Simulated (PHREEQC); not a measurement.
A PHREEQC input (ion-association model, phreeqc.dat):

```
SOLUTION 1
  temp 25
  units mg/L
  pH 6.49
  pe 9
  Na 38.4
  K 32.2
  Ca 112
  Mg 11.9
  Cl 103 charge
  Li 0.1 charge
  S(6) 242 as SO4
  Alkalinity 78.6 as HCO3
  Br 13.3
  Sr 22.2
END
USE solution 1
EQUILIBRIUM_PHASES 1
  Celestite 0 0
  Gypsum 0 0
  CO2(g) -2 10
END
```

It stops with these messages:

```
ERROR: Charge balance specified for more than one species.
ERROR: Program terminating due to input errors.
```

The fault: two constituents marked charge. The line should read `Cl 103` where the input has `Cl 103 charge / Li 0.1 charge`. With the mend the run ends at pH 6.87 and ionic strength 0.0136 mol/kgw.
